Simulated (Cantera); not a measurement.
# Roasting and sulfation: Fe2O3 + H2S + N2

Input: 1 mol Fe2O3, a varied amount of H2S, 1.4 mol N2, held at 38.0 mbar.

Equilibrium computed with Cantera from the NASA thermochemical tables; the gas is ideal and each condensed phase is pure. Candidate condensed phases: Fe, FeO, Fe(OH)2, Fe(OH)3, FeS, FeSO4, FeS2, Fe2O3, Fe2(SO4)3, Fe3O4, H2O, H2SO4, S; 38 gas species. Metal and sulfide melt together well below either melting point, which pure phases cannot show. Mutual solubility and eutectic melting of coexisting phases are not modelled. The tables' stoichiometric FeO is somewhat more stable than real wüstite, so its field is too wide. FeO, FeS: taken at fixed stoichiometry. Equilibrium is a limit: real reactors are often held back by kinetics, nucleation or transport.

Stable condensed phases:

```
T in K \ n(H2S) in mol
         0.096  0.25  0.41  0.57  0.73  0.89     1   1.2
   1300      A     B     C     D     D     D     D     D
   1275      A     B     C     D     D     D     D     D
   1250      A     B     C     D     D     D     D     D
   1225      A     E     E     E     E     E     E     E
   1200      A     F     F     F     F     F     F     F
   1175      A     F     F     F     F     F     F     F
   1150      A     F     F     F     F     F     F     F
   1125      A     F     F     F     F     F     F     F
   1100      A     F     F     F     F     F     F     F
```

A: Fe2O3 + Fe3O4; B: FeO + Fe3O4; C: FeO; D: FeO + FeS; E: FeO + FeS + Fe3O4; F: FeS + Fe3O4.
